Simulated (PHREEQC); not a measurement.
Part of a PHREEQC output (ion-association model, phreeqc.dat) (species under 1e-09 mol/kgw left out):

```
Initial solution 1.

-----------------------------Solution composition------------------------------

	Elements           Molality       Moles

	B                 7.500e-05   7.500e-05
	N(-3)             2.000e-02   2.000e-02

----------------------------Description of solution----------------------------

                                       pH  =  10.899      Charge balance
                                       pe  =   4.000
    Specific Conductance (µS/cm,  20°C)  = 137
                        Density (g/cm³)  =   0.99808
                               Volume (L)  =   1.00228
                        Activity of water  =   1.000
                 Ionic strength (mol/kgw)  =   6.318e-04
                       Mass of water (kg)  =   1.000e+00
                 Total alkalinity (eq/kg)  =   2.000e-02
                       Temperature (°C)  =  20.00
                  Electrical balance (eq)  =   1.070e-14
 Percent error, 100*(Cat-|An|)/(Cat+|An|)  =   0.00
                               Iterations  =   8
                                  Total H  = 1.110738e+02
                                  Total O  = 5.550700e+01

----------------------------Distribution of species----------------------------

                                               Log       Log       Log    mole V
   Species          Molality    Activity  Molality  Activity     Gamma  cm³/mol

   OH-             5.585e-04   5.428e-04    -3.253    -3.265    -0.012     -4.34
   H2O             5.551e+01   9.996e-01     1.744    -0.000     0.000     18.05
B             7.500e-05
   H2BO3-          7.329e-05   7.124e-05    -4.135    -4.147    -0.012     (0)
   H3BO3           1.712e-06   1.713e-06    -5.766    -5.766     0.000     38.83
N(-3)         2.000e-02
   NH3             1.937e-02   1.937e-02    -1.713    -1.713     0.000     24.19
   NH4+            6.318e-04   6.139e-04    -3.199    -3.212    -0.012     17.79

------------------------------Saturation indices-------------------------------

  Phase               SI** log IAP   log K(293 K,   1 atm)

  H2(g)           -29.84    -32.93   -3.09  H2
  H2O(g)           -1.63     -0.00    1.63  H2O
  NH3(g)           -3.62     -1.71    1.90  NH3
  O2(g)           -25.31    -28.17   -2.85  O2

**For a gas, SI = log10(fugacity). Fugacity = pressure * phi / 1 atm.
  For ideal gases, phi = 1.
```

### Question
What share of the B does its main species hold, and what mean charge does dissolved B carry?

### Answer
H2BO3- holds 98 % of the B; over all its species the charge per B is -0.98.

This is a speciation only: nothing precipitates in the calculation. Rows of some solids may be left out of the saturation table. The pe isn't typed and stays at its default of 4, so the indices of metals, sulfur and redox gases mean little. The printed conductance leaves out ions that have no diffusion coefficient in the database.
